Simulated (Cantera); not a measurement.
Feed: 1 mol (CH3)2SiCl2, 0.0051 mol C3H8, 270 mol H2.

Method: chemical equilibrium by Gibbs-energy minimisation in Cantera with the NASA 1993 tables (ideal gas, pure condensed phases). Candidate condensed phases: C, C6H6, C7H8, C8H18, Si, SiC; 109 gas species. The feed counts by its element totals alone. The tables' values for SiCl3 are old estimates. Kinetics and transport are ignored.

Question: What condenses at these points (T in °C, P in Pa): (2052, 100); (1752, 2200); (1952, 100); (1752, 1000); (1052, 100000); (1752, 46000); (1252, 1000)?

Answer: 
| T (°C) | P in Pa | condensed phases | Si condensed (%) |
|---|---|---|---|
| 2052 | 100 | gas only | 0.0 |
| 1752 | 2200 | C + SiC | 94.2 |
| 1952 | 100 | C | 0.0 |
| 1752 | 1000 | C + SiC | 88.1 |
| 1052 | 100000 | SiC | 100.0 |
| 1752 | 46000 | C + SiC | 99.2 |
| 1252 | 1000 | C + SiC | 100.0 |
